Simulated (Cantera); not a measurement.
## Dilute partial oxidation

An isothermal, constant-pressure homogeneous reactor starts with 1.37 % C2H4, 1.07 % O2, 97.6 % N2, equivalence ratio 3.8, at 950 K and 1.00 bar.

Model: GRI-Mech 3.0 (53 species, 325 reactions), integrated in Cantera. GRI-Mech 3.0 was tuned for natural gas; its chemistry of ethylene as a main component is partial and can be far from experiment. Below about 1000 K GRI-Mech 3.0 lacks low-temperature oxidation paths.

| t (s) | x C2H4 | x O2 | x NO2 | x NO | x OH | x CO2 |
|---|---|---|---|---|---|---|
| 0.000700 | 0.0137 | 0.0107 | <1e-12 | <1e-12 | <1e-12 | <1e-12 |
| 0.00283 | 0.0137 | 0.0107 | <1e-12 | <1e-12 | <1e-12 | <1e-12 |
| 0.0114 | 0.0137 | 0.0107 | <1e-12 | <1e-12 | <1e-12 | <1e-12 |
| 0.0463 | 0.0137 | 0.0107 | <1e-12 | <1e-12 | <1e-12 | <1e-12 |
| 0.187 | 0.0137 | 0.0107 | <1e-12 | <1e-12 | <1e-12 | <1e-12 |
| 0.756 | 0.0137 | 0.0107 | <1e-12 | <1e-12 | <1e-12 | <1e-12 |
| 3.06 | 0.0137 | 0.0107 | <1e-12 | <1e-12 | <1e-12 | <1e-12 |
| 12.4 | 0.00633 | 1.57e-6 | <1e-12 | <1e-12 | 5.60e-12 | 0.000563 |
| 50.0 | 0.00628 | 1.09e-8 | <1e-12 | <1e-12 | 2.96e-12 | 0.000567 |
x: mole fraction; the columns are a selection and need not sum to one.

Equilibrium at this temperature and pressure: C2H4 2.27e-6, O2 <1e-12, NO2 <1e-12, NO <1e-12, OH <1e-12, CO2 5.06e-6 (gas phase only).
